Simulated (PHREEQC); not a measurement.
Part of a PHREEQC output (ion-association model, phreeqc.dat) (species under 1e-09 mol/kgw left out):

```
Initial solution 1.

-----------------------------Solution composition------------------------------

	Elements           Molality       Moles

	C(4)              1.213e-05   1.213e-05  Equilibrium with CO2(g)
	F                 1.760e-01   1.760e-01
	N(-3)             8.800e-02   8.800e-02
	Na                3.200e-03   3.200e-03
	S(6)              1.600e-03   1.600e-03

----------------------------Description of solution----------------------------

                                       pH  =   3.028      Charge balance
                                       pe  =   4.000
    Specific Conductance (µS/cm,  20°C)  = 8283
                        Density (g/cm³)  =   1.00068
                               Volume (L)  =   1.00457
                        Activity of water  =   0.996
                 Ionic strength (mol/kgw)  =   9.289e-02
                       Mass of water (kg)  =   1.000e+00
                 Total alkalinity (eq/kg)  =  -8.800e-02
                       Total CO2 (mol/kg)  =   1.213e-05
                       Temperature (°C)  =  20.00
                  Electrical balance (eq)  =  -2.554e-16
 Percent error, 100*(Cat-|An|)/(Cat+|An|)  =  -0.00
                               Iterations  =  15
                                  Total H  = 1.114524e+02
                                  Total O  = 5.551264e+01

----------------------------Distribution of species----------------------------

                                               Log       Log       Log    mole V
   Species          Molality    Activity  Molality  Activity     Gamma  cm³/mol

   H+              1.130e-03   9.377e-04    -2.947    -3.028    -0.081      0.00
   H2O             5.551e+01   9.957e-01     1.744    -0.002     0.000     18.05
C(4)          1.213e-05
   CO2             1.212e-05   1.239e-05    -4.916    -4.907     0.009     34.19
   HCO3-           6.875e-09   5.459e-09    -8.163    -8.263    -0.100     24.75
F             1.760e-01
   F-              7.112e-02   5.467e-02    -1.148    -1.262    -0.114     -1.14
   HF              6.885e-02   7.033e-02    -1.162    -1.153     0.009     12.26
   HF2-            1.798e-02   1.415e-02    -1.745    -1.849    -0.104     22.06
   NaF             7.593e-05   7.757e-05    -4.120    -4.110     0.009      7.06
N(-3)         8.800e-02
   NH4+            8.755e-02   6.590e-02    -1.058    -1.181    -0.123     17.99
   NH4SO4-         4.545e-04   3.577e-04    -3.342    -3.447    -0.104     36.53
   NH3             2.737e-08   2.796e-08    -7.563    -7.554     0.009     24.19
Na            3.200e-03
   Na+             3.118e-03   2.466e-03    -2.506    -2.608    -0.102     -1.38
   NaF             7.593e-05   7.757e-05    -4.120    -4.110     0.009      7.06
   NaSO4-          6.348e-06   5.041e-06    -5.197    -5.297    -0.100     16.29
S(6)          1.600e-03
   SO4-2           1.095e-03   4.213e-04    -2.960    -3.375    -0.415     14.78
   NH4SO4-         4.545e-04   3.577e-04    -3.342    -3.447    -0.104     36.53
   HSO4-           4.386e-05   3.452e-05    -4.358    -4.462    -0.104     40.15
   NaSO4-          6.348e-06   5.041e-06    -5.197    -5.297    -0.100     16.29

------------------------------Saturation indices-------------------------------

  Phase               SI** log IAP   log K(293 K,   1 atm)

  CO2(g)           -3.50     -4.91   -1.41  CO2	 Pressure   0.0 atm, phi 1.000
  H2(g)           -14.10    -17.18   -3.09  H2
  H2O(g)           -1.64     -0.00    1.63  H2O
  NH3(g)           -9.46     -7.55    1.90  NH3
  O2(g)           -56.80    -59.66   -2.85  O2

**For a gas, SI = log10(fugacity). Fugacity = pressure * phi / 1 atm.
  For ideal gases, phi = 1.
```

Task: What share of the F does its main species hold, and what mean charge does dissolved F carry?

Result: F- holds 40 % of the F; over all its species the charge per F is -0.51.

No solid was allowed to form. Complexes and solids missing from the database can't appear. Rows of some solids may be left out of the saturation table. The pe isn't typed and stays at its default of 4, so the indices of metals, sulfur and redox gases mean little. The printed conductance leaves out ions that have no diffusion coefficient in the database.
